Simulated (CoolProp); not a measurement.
The fluid at 298.15 K and 2.06 MPa is compressed adiabatically to 5.38 MPa with isentropic efficiency 0.85. The same conditions are run with several fluids, on thermodynamics alone (safety and materials aside).

Computed with CoolProp (reference Helmholtz-energy equation of state of each fluid (CH3F (R41): Lemmon 2006; dry air: Lemmon 2000; ethylene: Smukala 2000; CHF3 (R23): Penoncello 2003; methane: Setzmann 1991)). Blends and air are pseudo-pure fits.

```json
[
 {"fluid": "CH3F (R41)", "work (kJ/kg)": "73.1", "final temperature (K)": "378.7", "final phase": "gas", "final density (kg/m³)": "73.4"},
 {"fluid": "dry air", "work (kJ/kg)": "112", "final temperature (K)": "409.4", "final phase": "supercritical", "final density (kg/m³)": "45.1"},
 {"fluid": "ethylene", "work (kJ/kg)": "94.4", "final temperature (K)": "371.0", "final phase": "supercritical", "final density (kg/m³)": "57.8"},
 {"fluid": "CHF3 (R23)", "work (kJ/kg)": "34.8", "final temperature (K)": "362.2", "final phase": "supercritical", "final density (kg/m³)": "160"},
 {"fluid": "methane", "work (kJ/kg)": "189", "final temperature (K)": "384.0", "final phase": "supercritical", "final density (kg/m³)": "27.8"}
]
```
